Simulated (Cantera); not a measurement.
Input: 1 mol CHF3, equilibrated at 2977 °C and 0.330 bar.

Equilibrium computed with Cantera from the NASA thermochemical tables; the gas is ideal and each condensed phase is pure. Candidate condensed phases: C, C6H6, C7H8, C8H18; 95 gas species. The numbers say what is thermodynamically allowed, not how fast it happens.

Base state: F 0.424, HF 0.364, CF2 0.115, CF 0.0790, C3 0.0110, H 0.00252, C 0.00138, C2 0.00117 (mole fractions); condensed: C(graphite).

What changes in the equilibrium state with this change: temperature from 2977 °C to 2150 °C?


```csv
species,before,after
HF,0.364,0.589
CF4,0.000126,0.197
CF2,0.115,0.153
F,0.424,0.0483
C3,0.0110,4.38e-7
CF,0.0790,0.00124
CF3,0.000783,0.0119
C5,0.000404,<1e-9
C4,7.20e-5,<1e-9
C2,0.00117,3.98e-8
"C(graphite), mol",0.361,0.384
```
The tables' values for C2F4 are old estimates; treat these amounts as uncertain. Gases not in the tables: C2F6 and larger saturated fluorocarbons.
